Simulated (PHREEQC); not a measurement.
Part of a PHREEQC output (ion-association model, phreeqc.dat) (species under 1e-09 mol/kgw left out):

```
Initial solution 1.

-----------------------------Solution composition------------------------------

	Elements           Molality       Moles

	Cl                3.100e-04   3.100e-04
	F                 5.312e-02   5.312e-02
	N(-3)             1.040e-03   1.040e-03
	Na                1.200e-02   1.200e-02
	Si                5.200e-04   5.200e-04

----------------------------Description of solution----------------------------

                                       pH  =   2.562      Charge balance
                                       pe  =   4.000
    Specific Conductance (µS/cm,   5°C)  = 1339
                        Density (g/cm³)  =   1.00094
                               Volume (L)  =   1.00043
                        Activity of water  =   0.999
                 Ionic strength (mol/kgw)  =   1.654e-02
                       Mass of water (kg)  =   1.000e+00
                 Total alkalinity (eq/kg)  =  -4.039e-02
                       Temperature (°C)  =   5.00
                  Electrical balance (eq)  =  -8.434e-14
 Percent error, 100*(Cat-|An|)/(Cat+|An|)  =  -0.00
                               Iterations  =  15
                                  Total H  = 1.110549e+02
                                  Total O  = 5.550622e+01

----------------------------Distribution of species----------------------------

                                               Log       Log       Log    mole V
   Species          Molality    Activity  Molality  Activity     Gamma  cm³/mol

   H+              3.046e-03   2.739e-03    -2.516    -2.562    -0.046      0.00
   H2O             5.551e+01   9.989e-01     1.744    -0.000     0.000     18.02
Cl            3.100e-04
   Cl-             3.100e-04   2.732e-04    -3.509    -3.564    -0.055     17.04
F             5.312e-02
   HF              3.386e-02   3.399e-02    -1.470    -1.469     0.002     11.23
   F-              1.327e-02   1.168e-02    -1.877    -1.933    -0.055     -1.85
   HF2-            1.400e-03   1.237e-03    -2.854    -2.908    -0.054     20.65
   SiF6-2          5.200e-04   3.205e-04    -3.284    -3.494    -0.210     40.72
   NaF             7.068e-05   7.095e-05    -4.151    -4.149     0.002      6.22
N(-3)         1.040e-03
   NH4+            1.040e-03   9.110e-04    -2.983    -3.041    -0.058     17.01
Na            1.200e-02
   Na+             1.193e-02   1.056e-02    -1.923    -1.976    -0.053     -2.81
   NaF             7.068e-05   7.095e-05    -4.151    -4.149     0.002      6.22
Si            5.200e-04
   SiF6-2          5.200e-04   3.205e-04    -3.284    -3.494    -0.210     40.72

------------------------------Saturation indices-------------------------------

  Phase               SI** log IAP   log K(278 K,   1 atm)

  Chalcedony       -8.89    -12.69   -3.80  SiO2
  H2(g)           -13.15    -16.18   -3.03  H2
  H2O(g)           -2.06     -0.00    2.06  H2O
  Halite           -7.09     -5.54    1.55  NaCl
  NH3(g)          -12.63    -10.38    2.25  NH3
  O2(g)           -64.22    -66.94   -2.71  O2
  Quartz           -8.39    -12.69   -4.30  SiO2
  SiO2(a)          -9.80    -12.69   -2.89  SiO2

**For a gas, SI = log10(fugacity). Fugacity = pressure * phi / 1 atm.
  For ideal gases, phi = 1.
```

Question: What share of the F does its main species hold, and what mean charge does dissolved F carry?

Answer: HF holds 64 % of the F; over all its species the charge per F is -0.30.

No solid was allowed to form. At this temperature some constants are extrapolated from 25 °C, and those without enthalpy data are left unchanged. SiF6-2 is the database's only silicon fluoride. Rows of some solids may be left out of the saturation table. The pe isn't typed and stays at its default of 4, so the indices of metals, sulfur and redox gases mean little. The printed conductance leaves out ions that have no diffusion coefficient in the database. Solids whose constants lack an enthalpy keep their 25 °C log K in the table.
